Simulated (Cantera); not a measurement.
Input (Python, Cantera):

```python
import numpy as np
import cantera as ct

gas = ct.Solution("gri30.yaml")
gas.TPX = 450, 500000, {'C2H4': 1, 'O2': 2.14, 'N2': 8.06}
flame = ct.FreeFlame(gas, width=0.013)
flame.set_refine_criteria(ratio=3, slope=0.08, curve=0.16)
flame.transport_model = "mixture-averaged"
flame.solve(loglevel=0, auto=True)
z, T = flame.grid, flame.T
thick = (T[-1] - T[0]) / np.gradient(T, z).max()
show = ['C2H4', 'O2', 'CH2O', 'O', 'CH2', 'H']
print(f"laminar burning velocity  {flame.velocity[0] * 100:.3f} cm/s")
print(f"burnt temperature         {T[-1]:.1f} K")
print(f"thermal thickness         {thick * 1e3:.4f} mm")
print(f"grid points               {len(z)}")
z0 = z[flame.heat_release_rate.argmax()]
print(f"{'z/mm':>9s}{'T/K':>9s}{'u/(m/s)':>9s}" + "".join(f"{s:>11s}" for s in show))
rows = []
for k in (-3, -2, -1.5, -1, -0.5, -0.25, 0, 0.25, 0.5, 1, 2, 4, 8):
    zz = z0 + k * thick
    rows.append([k * thick, np.interp(zz, z, T), np.interp(zz, z, flame.velocity),
                 *(np.interp(zz, z, flame.X[gas.species_index(s)]) for s in show)])
    print(f"{rows[-1][0] * 1e3:9.3f}{rows[-1][1]:9.1f}{rows[-1][2]:9.3f}" + "".join(f"{x:11.3e}" for x in rows[-1][3:]))
```

It prints:

```
laminar burning velocity  113.864 cm/s
burnt temperature         2356.7 K
thermal thickness         0.0555 mm
grid points               153
     z/mm      T/K  u/(m/s)       C2H4         O2       CH2O          O        CH2          H
   -0.166    450.1    1.140  8.922e-02  1.909e-01  3.825e-08  1.906e-14  1.274e-20  1.809e-15
   -0.111    450.7    1.143  8.906e-02  1.905e-01  7.992e-07  2.772e-12  1.847e-17  3.140e-13
   -0.083    453.7    1.154  8.880e-02  1.899e-01  5.128e-06  4.352e-11  1.230e-15  6.312e-12
   -0.055    481.4    1.232  8.768e-02  1.868e-01  6.875e-05  3.155e-09  8.492e-13  9.086e-10
   -0.028    791.6    2.071  7.486e-02  1.596e-01  1.346e-03  2.317e-06  8.729e-08  8.446e-06
   -0.014   1225.7    3.275  5.015e-02  1.182e-01  2.576e-03  5.970e-05  6.944e-06  3.563e-04
    0.000   1657.1    4.526  2.071e-02  7.176e-02  1.446e-03  3.072e-04  5.491e-05  1.805e-03
    0.014   1945.0    5.383  4.596e-03  3.851e-02  4.430e-04  5.230e-04  1.297e-04  3.988e-03
    0.028   2105.1    5.846  5.625e-04  1.928e-02  1.691e-04  7.052e-04  1.112e-04  6.116e-03
    0.055   2213.9    6.130  3.477e-06  5.040e-03  2.053e-05  8.338e-04  1.733e-05  8.396e-03
    0.111   2259.2    6.222  1.643e-09  1.087e-03  2.423e-07  6.109e-04  2.145e-07  8.173e-03
    0.222   2293.8    6.299  3.359e-12  4.823e-04  8.611e-09  3.378e-04  4.602e-10  6.146e-03
    0.444   2323.0    6.368  5.312e-15  2.147e-04  8.156e-09  1.497e-04  9.369e-13  4.018e-03
```

Cantera simulation using GRI-Mech 3.0 (53 species, 325 reactions); the numbers are that mechanism's predictions, not measurements. GRI-Mech 3.0 was tuned for natural gas; its chemistry of ethylene as a main component is partial and can be far from experiment. Burning velocities carry a grid error of a few per cent, more on coarse grids.
